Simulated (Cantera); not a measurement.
A Cantera script and what it prints.

```python
import numpy as np
import cantera as ct

gas_names = """
    C CCL CCL2 CCL3 CCL4 CH CHCL CHCL3 CH2 CH2CL2 CH3 CH3CL CH4 C2 C2CL2 C2CL4 C2CL6 C2H C2HCL
    C2H2,acetylene C2H2,vinylidene C2H3,vinyl C2H4 C2H5 C2H6 C3 C3H3,propargyl C3H4,allene C3H4,propyne
    C3H4,cyclo- C3H5,allyl C3H6,propylene C3H6,cyclo- C3H7,n-propyl C3H7,i-propyl C3H8 C4 C4H2
    C4H4,1,3-cyclo- C4H6,butadiene C4H6,2-butyne C4H6,cyclo- C4H8,1-butene C4H8,cis2-buten
    C4H8,tr2-butene C4H8,isobutene C4H8,cyclo- C4H9,n-butyl C4H9,i-butyl C4H9,s-butyl C4H9,t-butyl
    C4H10,isobutane C4H10,n-butane C5 C5H6,1,3cyclo- C5H8,cyclo- C5H10,1-pentene C5H10,cyclo-
    C5H11,pentyl C5H11,t-pentyl C5H12,n-pentane C5H12,i-pentane CH3C(CH3)2CH3 C6H2 C6H5,phenyl C6H6
    C6H10,cyclo- C6H12,1-hexene C6H12,cyclo- C6H13,n-hexyl C7H7,benzyl C7H8 C7H14,1-heptene
    C7H15,n-heptyl C7H16,n-heptane C8H8,styrene C8H10,ethylbenz C8H16,1-octene C8H17,n-octyl
    C8H18,isooctane C8H18,n-octane C9H19,n-nonyl C10H8,naphthale C10H21,n-decyl C12H9,o-bipheny
    C12H10,bipheny CL CL2 H HCL H2 Si SiC SiC2 SiC4H12 SiCL SiCL2 SiCL3 SiCL4 SiH SiHCL3 SiH2 SiH2CL2
    SiH3 SiH3CL SiH4 Si2 Si2C Si3
""".split()
cond_names = """
    C(gr) C6H6(L) C7H8(L) C8H18(L),n-octa Si(cr) Si(L) SiC(b)
""".split()


def load(file, names, dense=False):
    # The tables refer to 1 bar. Condensed volumes are neglected.
    table = {s.name: s for s in ct.Species.list_from_file(file)}
    out = []
    for n in names:
        d = dict(table[n].input_data)
        d["thermo"] = dict(d["thermo"], **{"reference-pressure": 1e5})
        if dense:
            d["equation-of-state"] = {"model": "constant-volume", "density": "1e6 g/cm^3"}
        out.append(ct.Species.from_dict(d))
    return out


gas = ct.Solution(thermo="ideal-gas", species=load("nasa_gas.yaml", gas_names))
cond = {s.name: ct.Solution(thermo="fixed-stoichiometry", species=[s], name=s.name)
        for s in load("nasa_condensed.yaml", cond_names, dense=True)}
atoms = {
    'Si(CH3)4': {'Si': 1, 'C': 4, 'H': 12},
    'HCl': {'H': 1, 'CL': 1},
    'H2': {'H': 2},
}
top_T = {'C(gr)': 4500, 'SiC(b)': 3050}  # K; cautious upper limits of use, not melting points


def equilibrate(T, P, feed):
    n = {}
    for name, mol in feed.items():
        for a, k in atoms[name].items():
            n[a] = n.get(a, 0.0) + k * mol
    gas.TPX = T, P, n
    mass = sum(n.values()) * gas.mean_molecular_weight
    gas.equilibrate("TP")
    valid = [c for c in cond.values() if c.min_temp <= T <= top_T.get(c.name, c.max_temp)]
    mix = ct.Mixture([(gas, mass / gas.mean_molecular_weight)] + [(c, 0.0) for c in valid])
    mix.T, mix.P = T, P
    mix.equilibrate("TP", solver="vcs", rtol=1e-11, max_steps=5000)
    return mix


results = []
P = 133.322  # Pa
for T in [1048, 1198, 1348, 1498, 1648, 1798, 1948, 2098, 2248, 2398, 2548]:
    for m in [18, 25, 35, 50, 70, 99, 140, 200, 280, 390, 550]:
        feed = {'Si(CH3)4': 1, 'HCl': 0.42, 'H2': m}  # mol
        mix = equilibrate(T, P, feed)
        results.append((T, P, feed, dict(zip(mix.species_names, mix.species_moles))))

for T, P, feed, n in results:
    print(f"{T:7g} {feed['H2']:10.4g}  " + (" + ".join(c for c in cond_names if n.get(c, 0) > 1e-12) or "gas only"))
```

It prints:

```
   1048         18  C(gr) + SiC(b)
   1048         25  C(gr) + SiC(b)
   1048         35  C(gr) + SiC(b)
   1048         50  C(gr) + SiC(b)
   1048         70  C(gr) + SiC(b)
   1048         99  C(gr) + SiC(b)
   1048        140  C(gr) + SiC(b)
   1048        200  C(gr) + SiC(b)
   1048        280  C(gr) + SiC(b)
   1048        390  C(gr) + SiC(b)
   1048        550  C(gr) + SiC(b)
   1198         18  C(gr) + SiC(b)
   1198         25  C(gr) + SiC(b)
   1198         35  C(gr) + SiC(b)
   1198         50  C(gr) + SiC(b)
   1198         70  C(gr) + SiC(b)
   1198         99  C(gr) + SiC(b)
   1198        140  C(gr) + SiC(b)
   1198        200  C(gr) + SiC(b)
   1198        280  C(gr) + SiC(b)
   1198        390  C(gr) + SiC(b)
   1198        550  C(gr) + SiC(b)
   1348         18  C(gr) + SiC(b)
   1348         25  C(gr) + SiC(b)
   1348         35  C(gr) + SiC(b)
   1348         50  C(gr) + SiC(b)
   1348         70  C(gr) + SiC(b)
   1348         99  C(gr) + SiC(b)
   1348        140  C(gr) + SiC(b)
   1348        200  C(gr) + SiC(b)
   1348        280  C(gr) + SiC(b)
   1348        390  C(gr) + SiC(b)
   1348        550  C(gr) + SiC(b)
   1498         18  C(gr) + SiC(b)
   1498         25  C(gr) + SiC(b)
   1498         35  C(gr) + SiC(b)
   1498         50  C(gr) + SiC(b)
   1498         70  C(gr) + SiC(b)
   1498         99  C(gr) + SiC(b)
   1498        140  C(gr) + SiC(b)
   1498        200  C(gr) + SiC(b)
   1498        280  C(gr) + SiC(b)
   1498        390  C(gr) + SiC(b)
   1498        550  C(gr) + SiC(b)
   1648         18  C(gr) + SiC(b)
   1648         25  C(gr) + SiC(b)
   1648         35  C(gr) + SiC(b)
   1648         50  C(gr) + SiC(b)
   1648         70  C(gr) + SiC(b)
   1648         99  C(gr) + SiC(b)
   1648        140  C(gr) + SiC(b)
   1648        200  C(gr) + SiC(b)
   1648        280  C(gr) + SiC(b)
   1648        390  C(gr) + SiC(b)
   1648        550  C(gr) + SiC(b)
   1798         18  C(gr) + SiC(b)
   1798         25  C(gr) + SiC(b)
   1798         35  C(gr) + SiC(b)
   1798         50  C(gr) + SiC(b)
   1798         70  C(gr) + SiC(b)
   1798         99  C(gr) + SiC(b)
   1798        140  C(gr) + SiC(b)
   1798        200  C(gr) + SiC(b)
   1798        280  C(gr) + SiC(b)
   1798        390  C(gr) + SiC(b)
   1798        550  C(gr) + SiC(b)
   1948         18  C(gr) + SiC(b)
   1948         25  C(gr) + SiC(b)
   1948         35  C(gr) + SiC(b)
   1948         50  C(gr) + SiC(b)
   1948         70  C(gr) + SiC(b)
   1948         99  C(gr) + SiC(b)
   1948        140  C(gr) + SiC(b)
   1948        200  C(gr) + SiC(b)
   1948        280  C(gr) + SiC(b)
   1948        390  C(gr) + SiC(b)
   1948        550  C(gr) + SiC(b)
   2098         18  C(gr) + SiC(b)
   2098         25  C(gr) + SiC(b)
   2098         35  C(gr) + SiC(b)
   2098         50  C(gr) + SiC(b)
   2098         70  C(gr) + SiC(b)
   2098         99  C(gr) + SiC(b)
   2098        140  C(gr)
   2098        200  C(gr)
   2098        280  C(gr)
   2098        390  C(gr)
   2098        550  C(gr)
   2248         18  C(gr)
   2248         25  C(gr)
   2248         35  C(gr)
   2248         50  C(gr)
   2248         70  C(gr)
   2248         99  C(gr)
   2248        140  C(gr)
   2248        200  C(gr)
   2248        280  C(gr)
   2248        390  C(gr)
   2248        550  C(gr)
   2398         18  C(gr)
   2398         25  C(gr)
   2398         35  C(gr)
   2398         50  C(gr)
   2398         70  C(gr)
   2398         99  C(gr)
   2398        140  C(gr)
   2398        200  C(gr)
   2398        280  C(gr)
   2398        390  gas only
   2398        550  gas only
   2548         18  C(gr)
   2548         25  C(gr)
   2548         35  C(gr)
   2548         50  C(gr)
   2548         70  C(gr)
   2548         99  C(gr)
   2548        140  C(gr)
   2548        200  gas only
   2548        280  gas only
   2548        390  gas only
   2548        550  gas only
```

These are equilibrium values from Cantera (NASA tables, ideal gas, pure condensed phases), not measurements of a reactor. The tables' values for SiCl3 are old estimates.
